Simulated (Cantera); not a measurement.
Thermodynamics of fluorocarbon and chlorocarbon gases, feed C2F6 + H2

Feed: 1 mol C2F6, 0.035 mol H2, held at 2898.15 K and 0.100 bar.

Cantera equilibrium calculation (NASA polynomials, part measured and part estimated; ideal gas, pure solids and liquids). Candidate condensed phases: C, C6H6, C7H8, C8H18; 95 gas species. The feed counts by its element totals alone. Gases not in the tables: C2F6 and larger saturated fluorocarbons. Rates play no part.

```yaml
x(F): 0.579
x(CF2): 0.341
x(CF): 0.0538
x(HF): 0.0159
x(CF3): 0.00494
x(CF4): 0.00369
x(C3): 0.00101
x(C): 0.000186
x(C2F2): 0.000142
n(C(graphite)): 0.205 mol
gas_amount: 4.410 mol
```
